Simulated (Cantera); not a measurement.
Gas-phase reforming

An isothermal, constant-pressure homogeneous reactor starts with 59.7 % CH4, 36.4 % H2O, 3.88 % N2, at 1575 K and 2.07 atm.

Computed with Cantera and GRI-Mech 3.0 (53 species, 325 reactions). GRI-Mech 3.0 stops at C3 and has no aromatics, soot or wall deposition, so with more carbon than oxygen in the feed, carbon stays in small species such as C2H2 where larger ones or solid carbon would form.

```csv
t (s),x CH4,x H2O,x CH2,x CH2CO,x H2O2,x C2H4
0.000400,0.593,0.364,1.06e-8,6.14e-10,<1e-12,0.000413
0.00104,0.585,0.363,1.78e-8,2.96e-8,<1e-12,0.00220
0.00271,0.560,0.359,2.12e-8,1.00e-6,<1e-12,0.00813
0.00704,0.500,0.345,1.75e-8,9.18e-6,<1e-12,0.0125
0.0183,0.400,0.321,1.48e-8,2.22e-5,<1e-12,0.00975
0.0477,0.276,0.290,1.31e-8,3.01e-5,<1e-12,0.0106
0.124,0.163,0.258,1.21e-8,3.28e-5,<1e-12,0.0148
0.323,0.109,0.225,1.08e-8,2.94e-5,<1e-12,0.0170
0.839,0.103,0.182,8.07e-9,1.99e-5,<1e-12,0.0156
2.18,0.0994,0.124,5.20e-9,1.01e-5,<1e-12,0.0126
5.68,0.0910,0.0675,3.18e-9,4.09e-6,<1e-12,0.00913
14.8,0.0804,0.0264,2.13e-9,1.58e-6,<1e-12,0.00642
38.4,0.0730,0.00521,1.70e-9,8.30e-7,<1e-12,0.00500
100,0.0710,0.000161,1.61e-9,6.97e-7,<1e-12,0.00467
```
x: mole fraction; the columns are a selection and need not sum to one.

Equilibrium at this temperature and pressure: CH4 0.0672, H2O 7.58e-6, CH2 1.51e-9, CH2CO 6.52e-7, H2O2 <1e-12, C2H4 0.00414 (gas phase only).
